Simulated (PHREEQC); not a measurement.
0.011 g of hydrous ferric oxide (600 m²/g; 0.2 weak and 0.005 strong sites per Fe, Dzombak-Morel constants, diffuse double layer) in 1 kg of water with 0.01 mol/kgw of an inert sodium salt and 1.6e-06 mol H3BO3 and 5.2e-05 mol CuSO4, at 25 °C; the pH is set by adding NaOH or the inert anion's acid. Oxygen is held at 0.21 atm. CO2 from the air is kept out. No solid was allowed to form.

The series has 13 steps of pH, from 3 to 11.

Equilibrium calculation in PHREEQC: ion-association model, wateq4f.dat.

Problem. At which pH does the surface charge pass through zero?

Solution. Near pH 9.4.

Along this series the solution becomes supersaturated in solids that the run did not let form, among them Tenorite, Brochantite, Antlerite. The database's constant for dissolved Cu(OH)2 is higher than later reviews accept. The oxide is taken as insoluble; below pH 4 it would dissolve.
